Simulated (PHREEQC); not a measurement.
PHREEQC input (ion-association model, phreeqc.dat):

```
SOLUTION 1
  temp 25
  units mol/kgw
  pH 7 charge
  Cl 0.3
  Al 0.1
END
```

Output:

```
Initial solution 1.

-----------------------------Solution composition------------------------------

	Elements           Molality       Moles

	Al                1.000e-01   1.000e-01
	Cl                3.000e-01   3.000e-01

----------------------------Description of solution----------------------------

                                       pH  =   3.270      Charge balance
                                       pe  =   4.000
    Specific Conductance (µS/cm,  25°C)  = 22220
                        Density (g/cm³)  =   1.00874
                               Volume (L)  =   1.00457
                        Activity of water  =   0.993
                 Ionic strength (mol/kgw)  =   5.986e-01
                       Mass of water (kg)  =   1.000e+00
                 Total alkalinity (eq/kg)  =   1.678e-12
                       Temperature (°C)  =  25.00
                  Electrical balance (eq)  =   4.473e-11
 Percent error, 100*(Cat-|An|)/(Cat+|An|)  =   0.00
                               Iterations  =  12
                                  Total H  = 1.110138e+02
                                  Total O  = 5.550692e+01

----------------------------Distribution of species----------------------------

                                               Log       Log       Log    mole V
   Species          Molality    Activity  Molality  Activity     Gamma  cm³/mol

   H+              7.080e-04   5.370e-04    -3.150    -3.270    -0.120      0.00
   OH-             3.028e-11   1.872e-11   -10.519   -10.728    -0.209     -2.76
   H2O             5.551e+01   9.932e-01     1.744    -0.003     0.000     18.07
Al            1.000e-01
   Al+3            9.930e-02   8.253e-03    -1.003    -2.083    -1.080    -40.30
   AlOH+2          7.015e-04   1.516e-04    -3.154    -3.819    -0.665    -26.64
   Al(OH)2+        3.223e-06   2.198e-06    -5.492    -5.658    -0.166     (0)
   Al(OH)3         5.218e-10   5.989e-10    -9.283    -9.223     0.060     (0)
   Al(OH)4-        3.189e-12   2.088e-12   -11.496   -11.680    -0.184     (0)
Cl            3.000e-01
   Cl-             3.000e-01   1.914e-01    -0.523    -0.718    -0.195     18.75
H(0)          3.558e-18
   H2              1.779e-18   2.042e-18   -17.750   -17.690     0.060     28.61
O(0)          0.000e+00
   O2              0.000e+00   0.000e+00   -57.066   -57.006     0.060     30.40

------------------------------Saturation indices-------------------------------

  Phase               SI** log IAP   log K(298 K,   1 atm)

  Al(OH)3(a)       -3.08      7.72   10.80  Al(OH)3
  Gibbsite         -0.39      7.72    8.11  Al(OH)3
  H2(g)           -14.59    -17.69   -3.10  H2
  H2O(g)           -1.51     -0.00    1.50  H2O
  O2(g)           -54.11    -57.01   -2.89  O2

**For a gas, SI = log10(fugacity). Fugacity = pressure * phi / 1 atm.
  For ideal gases, phi = 1.
```

No solid was allowed to form. Rows of some solids may be left out of the saturation table. The pe isn't typed and stays at its default of 4, so the indices of metals, sulfur and redox gases mean little.
